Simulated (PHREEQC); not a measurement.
Part of a PHREEQC output (ion-association model, phreeqc.dat) (species under 1e-09 mol/kgw left out):

```
Initial solution 1.

-----------------------------Solution composition------------------------------

	Elements           Molality       Moles

	F                 6.300e-01   6.300e-01
	N(-3)             2.400e-01   2.400e-01
	Si                2.500e-02   2.500e-02

----------------------------Description of solution----------------------------

                                       pH  =   2.781      Charge balance
                                       pe  =   4.000
    Specific Conductance (µS/cm,  35°C)  = 23037
                        Density (g/cm³)  =   1.00120
                               Volume (L)  =   1.01607
                        Activity of water  =   0.989
                 Ionic strength (mol/kgw)  =   2.671e-01
                       Mass of water (kg)  =   1.000e+00
                 Total alkalinity (eq/kg)  =  -3.900e-01
                       Temperature (°C)  =  35.00
                  Electrical balance (eq)  =  -7.994e-15
 Percent error, 100*(Cat-|An|)/(Cat+|An|)  =  -0.00
                               Iterations  =  16
                                  Total H  = 1.122624e+02
                                  Total O  = 5.550622e+01

----------------------------Distribution of species----------------------------

                                               Log       Log       Log    mole V
   Species          Molality    Activity  Molality  Activity     Gamma  cm³/mol

   H+              2.112e-03   1.655e-03    -2.675    -2.781    -0.106      0.00
   H2O             5.551e+01   9.888e-01     1.744    -0.005     0.000     18.12
F             6.300e-01
   HF              2.016e-01   2.144e-01    -0.695    -0.669     0.027     12.90
   F-              1.059e-01   7.190e-02    -0.975    -1.143    -0.168     -0.79
   HF2-            8.625e-02   6.316e-02    -1.064    -1.200    -0.135     22.91
   SiF6-2          2.500e-02   6.587e-03    -1.602    -2.181    -0.579     45.00
N(-3)         2.400e-01
   NH4+            2.400e-01   1.556e-01    -0.620    -0.808    -0.188     18.52
   NH3             9.972e-08   1.060e-07    -7.001    -6.975     0.027     24.72
Si            2.500e-02
   SiF6-2          2.500e-02   6.587e-03    -1.602    -2.181    -0.579     45.00

------------------------------Saturation indices-------------------------------

  Phase               SI** log IAP   log K(308 K,   1 atm)

  Chalcedony      -10.56    -14.00   -3.44  SiO2
  H2(g)           -13.63    -16.75   -3.12  H2
  H2O(g)           -1.26     -0.00    1.26  H2O
  NH3(g)           -8.57     -6.97    1.60  NH3
  O2(g)           -52.80    -55.76   -2.96  O2
  Quartz          -10.16    -14.00   -3.84  SiO2
  SiO2(a)         -11.37    -14.00   -2.63  SiO2

**For a gas, SI = log10(fugacity). Fugacity = pressure * phi / 1 atm.
  For ideal gases, phi = 1.
```

Question: What share of the F does its main species hold, and what mean charge does dissolved F carry?

Answer: HF holds 32 % of the F; over all its species the charge per F is -0.38.

This is a speciation only: nothing precipitates in the calculation. Complexes and solids missing from the database can't appear. SiF6-2 is the database's only silicon fluoride. Rows of some solids may be left out of the saturation table. The pe isn't typed and stays at its default of 4, so the indices of metals, sulfur and redox gases mean little. The printed conductance leaves out ions that have no diffusion coefficient in the database. Solids whose constants lack an enthalpy keep their 25 °C log K in the table.
